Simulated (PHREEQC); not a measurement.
1.3 g of hydrous ferric oxide (600 m²/g; 0.2 weak and 0.005 strong sites per Fe, Dzombak-Morel constants, diffuse double layer) in 1 kg of water with 0.1 mol/kgw of an inert sodium salt and 1.1e-05 mol/kgw CuSO4 and 0.00048 mol/kgw BaCl2, at 25 °C; the pH is set by adding NaOH or the inert anion's acid. Oxygen is held at 0.21 atm. No CO2 enters from the air. Nothing may precipitate in this run.

The series has 13 steps of pH, from 3 to 9.

All values are PHREEQC results (ion-association model, wateq4f.dat), not measurements.

Question: Near which pH is half of the S sorbed, and on which side is more sorbed?

Answer: Near pH 6.6, with more sorbed at lower pH.

Question: Near which pH is half of the Cu sorbed, and on which side is more sorbed?

Answer: Near pH 4.5, with more sorbed at higher pH.

Along this series the solution becomes supersaturated in solids that the run did not let form, among them Barite. The database's constant for dissolved Cu(OH)2 is higher than later reviews accept. The oxide is taken as insoluble; below pH 4 it would dissolve.
